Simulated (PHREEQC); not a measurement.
Consider water at 25 °C with 0.11 mol CuCl2, 0.0061 mol CO2 and 0.016 mol NaCl per kg of water. Closed to the air; pH follows from the charge balance.

The numbers come from PHREEQC with the ion-association model, wateq4f.dat.

Q: Give the saturation index SI = log(IAP/K) of Cu(OH)2 (Cu(OH)2), Atacamite (Cu2(OH)3Cl), Halite (NaCl), Malachite (Cu2(OH)2CO3), Tenorite (CuO), before anything precipitates. Which could form?

A: Cu(OH)2 -2.86; Atacamite -0.29; Halite -4.35; Malachite -2.14; Tenorite -1.84. All of them are undersaturated. (pH 3.68.)

A positive SI says that a solid can form, not how fast.
